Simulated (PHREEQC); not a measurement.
Predominance of As at 25 °C: total As 0.001 mol/kgw, P 0.0065, Br 0.073, in an inert sodium salt; pH is set by adding NaOH or an inert acid, and the ionic strength runs from 0.25 to 0.44 mol/kgw over the map. No CO2 enters from the air. The second axis is pe, inside the stability field of water, with full redox equilibrium. Solids allowed: Arsenolite, As_native. Others were left out.  Each point names the form that holds most of the As.

Model: ion-association model, wateq4f.dat, run in PHREEQC.

Problem. Which form predominates at each of these points? (1) pH 13, pe 2 (Eh 0.12 V); (2) pH 1, pe 14 (Eh 0.83 V); (3) pH 4, pe 2 (Eh 0.12 V); (4) pH 4, pe 14 (Eh 0.83 V); (5) pH 9, pe 0.5 (Eh 0.03 V); (6) pH 12, pe -5.5 (Eh -0.33 V).

Solution. (1) AsO4-3; (2) H3AsO4 (aq); (3) H3AsO3 (aq); (4) H2AsO4-; (5) HAsO4-2; (6) AsO4-3.

Phases and species missing from the database can't appear, and slow reactions may keep a real system off this map. H3PO4, which wateq4f.dat lacks, is added to it with the constant of phreeqc.dat. Bromine and chlorine redox is not in the database.
